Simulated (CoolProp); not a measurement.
A single-stage vapour-compression cycle with the fluid: evaporating at 260.15 K (dew point), condensing at 321.15 K (bubble point), superheat 5 K, subcooling 2 K, compressor efficiency 0.85, no pressure losses. The same conditions are run with several fluids, on thermodynamics alone (safety and materials aside).

Model: reference Helmholtz-energy equation of state of each fluid (R141b: Lemmon 2006; R407C: Lemmon 2003; n-butane: Bücker 2006; CH2F2 (R32): Tillner-Roth 1997; R143a: Lemmon and Jacobsen 2000; 1-butene: Lemmon 2005), in CoolProp. Blends and air are pseudo-pure fits.

**Question.** Rank R141b, R407C, n-butane, CH2F2 (R32), R143a, 1-butene by cooling COP, highest first.

**Answer.** R141b (3.00), 1-butene (2.84), n-butane (2.79), CH2F2 (R32) (2.55), R143a (2.32), R407C (2.28)

```csv
fluid,pressure ratio,discharge temperature (K),refrigerating effect (kJ/kg),volumetric capacity (kJ/m³)
R141b,11.5,346.9,179,144
R407C,7.43,357.6,137,1650
n-butane,7.67,328.8,263,437
CH2F2 (R32),5.72,387.7,229,3190
R143a,5.45,340.3,110,1910
1-butene,7.30,336.8,271,553
```
